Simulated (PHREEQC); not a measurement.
Consider water at 39 °C with 0.00067 mol/kgw FeCl3. Closed to the air; pH follows from the charge balance.

Equilibrium calculation in PHREEQC: ion-association model, phreeqc.dat.

**Question.** Give the saturation index SI = log(IAP/K) of Hematite (Fe2O3), Goethite (FeOOH), before anything precipitates. Which could form?

**Answer.** Hematite +14.07; Goethite +6.00. Supersaturated: Hematite, Goethite. (pH 3.08.)

Constants without temperature data keep their 25 °C values here.
